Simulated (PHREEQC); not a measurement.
PHREEQC input (ion-association model, phreeqc.dat):

```
SOLUTION 1
  temp 70
  units mol/kgw
  pH 7 charge
  Cl 0.22
  Cd 0.11
  Na 5.4e-05
END
```

Output (species under 1e-08 mol/kgw left out):

```
Initial solution 1.

-----------------------------Solution composition------------------------------

	Elements           Molality       Moles

	Cd                1.100e-01   1.100e-01
	Cl                2.200e-01   2.200e-01
	Na                5.400e-05   5.400e-05

----------------------------Description of solution----------------------------

                                       pH  =   5.947      Charge balance
                                       pe  =   4.000
    Specific Conductance (µS/cm,  70°C)  = 17384
                        Density (g/cm³)  =   0.99439
                               Volume (L)  =   1.02592
                        Activity of water  =   0.996
                 Ionic strength (mol/kgw)  =   1.281e-01
                       Mass of water (kg)  =   1.000e+00
                 Total alkalinity (eq/kg)  =   5.400e-05
                       Temperature (°C)  =  70.00
                  Electrical balance (eq)  =  -4.575e-13
 Percent error, 100*(Cat-|An|)/(Cat+|An|)  =  -0.00
                               Iterations  =   8
                                  Total H  = 1.110125e+02
                                  Total O  = 5.550627e+01

----------------------------Distribution of species----------------------------

                                               Log       Log       Log    mole V
   Species          Molality    Activity  Molality  Activity     Gamma  cm³/mol

   H+              1.409e-06   1.130e-06    -5.851    -5.947    -0.096      0.00
   OH-             1.969e-07   1.425e-07    -6.706    -6.846    -0.141     -3.63
   H2O             5.551e+01   9.963e-01     1.744    -0.002     0.000     18.43
Cd            1.100e-01
   CdCl+           6.930e-02   5.189e-02    -1.159    -1.285    -0.126     14.79
   Cd+2            1.957e-02   6.151e-03    -1.708    -2.211    -0.503    -17.28
   CdCl2           1.880e-02   1.936e-02    -1.726    -1.713     0.013     23.14
   CdCl3-          2.279e-03   1.706e-03    -2.642    -2.768    -0.126     50.25
   CdOHCl          4.222e-05   4.348e-05    -4.374    -4.362     0.013     (0)
   CdOH+           1.094e-05   8.194e-06    -4.961    -5.087    -0.126     (0)
   Cd2OH+3         2.050e-06   1.517e-07    -5.688    -6.819    -1.131     (0)
Cl            2.200e-01
   Cl-             1.062e-01   7.752e-02    -0.974    -1.111    -0.137     18.22
   CdCl+           6.930e-02   5.189e-02    -1.159    -1.285    -0.126     14.79
   CdCl2           1.880e-02   1.936e-02    -1.726    -1.713     0.013     23.14
   CdCl3-          2.279e-03   1.706e-03    -2.642    -2.768    -0.126     50.25
   CdOHCl          4.222e-05   4.348e-05    -4.374    -4.362     0.013     (0)
Na            5.400e-05
   Na+             5.400e-05   4.064e-05    -4.268    -4.391    -0.123      0.33

------------------------------Saturation indices-------------------------------

  Phase               SI** log IAP   log K(343 K,   1 atm)

  Cd(OH)2          -3.97      9.68   13.65  Cd(OH)2
  H2(g)           -20.08    -23.21   -3.14  H2
  H2O(g)           -0.52     -0.00    0.51  H2O
  Halite           -7.10     -5.50    1.60  NaCl
  O2(g)           -30.25    -33.34   -3.09  O2

**For a gas, SI = log10(fugacity). Fugacity = pressure * phi / 1 atm.
  For ideal gases, phi = 1.
```

No solid was allowed to form. Constants without temperature data keep their 25 °C values here. Rows of some solids may be left out of the saturation table. The pe isn't typed and stays at its default of 4, so the indices of metals, sulfur and redox gases mean little. The printed conductance leaves out ions that have no diffusion coefficient in the database. Solids whose constants lack an enthalpy keep their 25 °C log K in the table.
